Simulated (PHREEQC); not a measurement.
PHREEQC input (ion-association model, phreeqc.dat):

```
SOLUTION 1
  temp 25
  units mol/kgw
  pH 7 charge
  F 0.559
  K 0.019
  S(6) 0.029
END
```

Output (species under 1e-10 mol/kgw left out):

```
Initial solution 1.

-----------------------------Solution composition------------------------------

	Elements           Molality       Moles

	F                 5.590e-01   5.590e-01
	K                 1.900e-02   1.900e-02
	S(6)              2.900e-02   2.900e-02

----------------------------Description of solution----------------------------

                                       pH  =   1.374      Charge balance
                                       pe  =   4.000
    Specific Conductance (µS/cm,  25°C)  = 18517
                        Density (g/cm³)  =   1.00384
                               Volume (L)  =   1.01087
                        Activity of water  =   0.989
                 Ionic strength (mol/kgw)  =   7.834e-02
                       Mass of water (kg)  =   1.000e+00
                 Total alkalinity (eq/kg)  =  -5.980e-01
                       Temperature (°C)  =  25.00
                  Electrical balance (eq)  =  -1.766e-12
 Percent error, 100*(Cat-|An|)/(Cat+|An|)  =  -0.00
                               Iterations  =   9
                                  Total H  = 1.116104e+02
                                  Total O  = 5.562222e+01

----------------------------Distribution of species----------------------------

                                               Log       Log       Log    mole V
   Species          Molality    Activity  Molality  Activity     Gamma  cm³/mol

   H+              5.056e-02   4.224e-02    -1.296    -1.374    -0.078      0.00
   H2O             5.551e+01   9.892e-01     1.744    -0.005     0.000     18.07
F             5.590e-01
   HF              5.078e-01   5.170e-01    -0.294    -0.286     0.008     12.50
   HF2-            2.037e-02   1.619e-02    -1.691    -1.791    -0.100     22.30
   F-              1.047e-02   8.163e-03    -1.980    -2.088    -0.108     -1.08
K             1.900e-02
   K+              1.853e-02   1.449e-02    -1.732    -1.839    -0.107      9.21
   KSO4-           4.732e-04   3.799e-04    -3.325    -3.420    -0.095     34.34
S(6)          2.900e-02
   HSO4-           1.927e-02   1.533e-02    -1.715    -1.815    -0.100     40.50
   SO4-2           9.253e-03   3.732e-03    -2.034    -2.428    -0.394     15.45
   KSO4-           4.732e-04   3.799e-04    -3.325    -3.420    -0.095     34.34

------------------------------Saturation indices-------------------------------

  Phase               SI** log IAP   log K(298 K,   1 atm)

  H2(g)           -10.80    -13.90   -3.10  H2
  H2O(g)           -1.51     -0.00    1.50  H2O
  O2(g)           -61.70    -64.59   -2.89  O2

**For a gas, SI = log10(fugacity). Fugacity = pressure * phi / 1 atm.
  For ideal gases, phi = 1.
```

This is a speciation only: nothing precipitates in the calculation. Complexes and solids missing from the database can't appear. Rows of some solids may be left out of the saturation table. The pe isn't typed and stays at its default of 4, so the indices of metals, sulfur and redox gases mean little. The printed conductance leaves out ions that have no diffusion coefficient in the database.
